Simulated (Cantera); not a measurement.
Input: 1 mol SiHCl3, a varied amount of C2H4, 2.2 mol H2, 0.03 mol C3H8, equilibrated at 0.133 bar.

Points: T (K) = 950, 1100, 1250, 1400, 1550, 1700, 1850, 2000, 2150, 2300; n(C2H4) (mol) = 0.073, 0.17, 0.26, 0.36, 0.45, 0.55, 0.64, 0.74, 0.83, 0.93, 1, 1.1.

Cantera's Mixture.equilibrate('TP', solver="vcs", rtol=1e-11, max_steps=5000) on the NASA tables stopped like this:

```
ERROR: FAILURE its = 5001!

*******************************************************************************
CanteraError thrown by MultiPhase::equilibrate:
VCS solver failed. Return code: -1
*******************************************************************************
```

Q: What got this run through?

A: This is not unique; one that fits is The failure is numerical, not chemical. The same input converged with solver="gibbs", rtol=1e-10, max_steps=50000, and the result passed a check of the equilibrium conditions:
```
    950      0.073  SiC(b)
    950       0.17  C(gr) + SiC(b)
    950       0.26  C(gr) + SiC(b)
    950       0.36  C(gr) + SiC(b)
    950       0.45  C(gr) + SiC(b)
    950       0.55  C(gr) + SiC(b)
    950       0.64  C(gr) + SiC(b)
    950       0.74  C(gr) + SiC(b)
    950       0.83  C(gr) + SiC(b)
    950       0.93  C(gr) + SiC(b)
    950          1  C(gr) + SiC(b)
    950        1.1  C(gr) + SiC(b)
   1100      0.073  SiC(b)
   1100       0.17  SiC(b)
   1100       0.26  C(gr) + SiC(b)
   1100       0.36  C(gr) + SiC(b)
   1100       0.45  C(gr) + SiC(b)
   1100       0.55  C(gr) + SiC(b)
   1100       0.64  C(gr) + SiC(b)
   1100       0.74  C(gr) + SiC(b)
   1100       0.83  C(gr) + SiC(b)
   1100       0.93  C(gr) + SiC(b)
   1100          1  C(gr) + SiC(b)
   1100        1.1  C(gr) + SiC(b)
   1250      0.073  SiC(b)
   1250       0.17  SiC(b)
   1250       0.26  SiC(b)
   1250       0.36  C(gr) + SiC(b)
   1250       0.45  C(gr) + SiC(b)
   1250       0.55  C(gr) + SiC(b)
   1250       0.64  C(gr) + SiC(b)
   1250       0.74  C(gr) + SiC(b)
   1250       0.83  C(gr) + SiC(b)
   1250       0.93  C(gr) + SiC(b)
   1250          1  C(gr) + SiC(b)
   1250        1.1  C(gr) + SiC(b)
   1400      0.073  SiC(b)
   1400       0.17  SiC(b)
   1400       0.26  SiC(b)
   1400       0.36  C(gr) + SiC(b)
   1400       0.45  C(gr) + SiC(b)
   1400       0.55  C(gr) + SiC(b)
   1400       0.64  C(gr) + SiC(b)
   1400       0.74  C(gr) + SiC(b)
   1400       0.83  C(gr) + SiC(b)
   1400       0.93  C(gr) + SiC(b)
   1400          1  C(gr) + SiC(b)
   1400        1.1  C(gr) + SiC(b)
   1550      0.073  SiC(b)
   1550       0.17  SiC(b)
   1550       0.26  SiC(b)
   1550       0.36  SiC(b)
   1550       0.45  C(gr) + SiC(b)
   1550       0.55  C(gr) + SiC(b)
   1550       0.64  C(gr) + SiC(b)
   1550       0.74  C(gr) + SiC(b)
   1550       0.83  C(gr) + SiC(b)
   1550       0.93  C(gr) + SiC(b)
   1550          1  C(gr) + SiC(b)
   1550        1.1  C(gr) + SiC(b)
   1700      0.073  SiC(b)
   1700       0.17  SiC(b)
   1700       0.26  SiC(b)
   1700       0.36  C(gr) + SiC(b)
   1700       0.45  C(gr) + SiC(b)
   1700       0.55  C(gr) + SiC(b)
   1700       0.64  C(gr) + SiC(b)
   1700       0.74  C(gr) + SiC(b)
   1700       0.83  C(gr) + SiC(b)
   1700       0.93  C(gr) + SiC(b)
   1700          1  C(gr) + SiC(b)
   1700        1.1  C(gr) + SiC(b)
   1850      0.073  SiC(b)
   1850       0.17  SiC(b)
   1850       0.26  SiC(b)
   1850       0.36  C(gr) + SiC(b)
   1850       0.45  C(gr) + SiC(b)
   1850       0.55  C(gr) + SiC(b)
   1850       0.64  C(gr) + SiC(b)
   1850       0.74  C(gr) + SiC(b)
   1850       0.83  C(gr) + SiC(b)
   1850       0.93  C(gr) + SiC(b)
   1850          1  C(gr) + SiC(b)
   1850        1.1  C(gr) + SiC(b)
   2000      0.073  SiC(b)
   2000       0.17  SiC(b)
   2000       0.26  SiC(b)
   2000       0.36  C(gr) + SiC(b)
   2000       0.45  C(gr) + SiC(b)
   2000       0.55  C(gr) + SiC(b)
   2000       0.64  C(gr) + SiC(b)
   2000       0.74  C(gr) + SiC(b)
   2000       0.83  C(gr) + SiC(b)
   2000       0.93  C(gr) + SiC(b)
   2000          1  C(gr) + SiC(b)
   2000        1.1  C(gr) + SiC(b)
   2150      0.073  SiC(b)
   2150       0.17  SiC(b)
   2150       0.26  C(gr) + SiC(b)
   2150       0.36  C(gr) + SiC(b)
   2150       0.45  C(gr) + SiC(b)
   2150       0.55  C(gr) + SiC(b)
   2150       0.64  C(gr) + SiC(b)
   2150       0.74  C(gr) + SiC(b)
   2150       0.83  C(gr) + SiC(b)
   2150       0.93  C(gr) + SiC(b)
   2150          1  C(gr) + SiC(b)
   2150        1.1  C(gr) + SiC(b)
   2300      0.073  SiC(b)
   2300       0.17  SiC(b)
   2300       0.26  C(gr) + SiC(b)
   2300       0.36  C(gr) + SiC(b)
   2300       0.45  C(gr) + SiC(b)
   2300       0.55  C(gr) + SiC(b)
   2300       0.64  C(gr) + SiC(b)
   2300       0.74  C(gr) + SiC(b)
   2300       0.83  C(gr) + SiC(b)
   2300       0.93  C(gr) + SiC(b)
   2300          1  C(gr) + SiC(b)
   2300        1.1  C(gr) + SiC(b)
```

The gas is ideal and each condensed phase is pure. The tables' values for SiCl3 are old estimates.
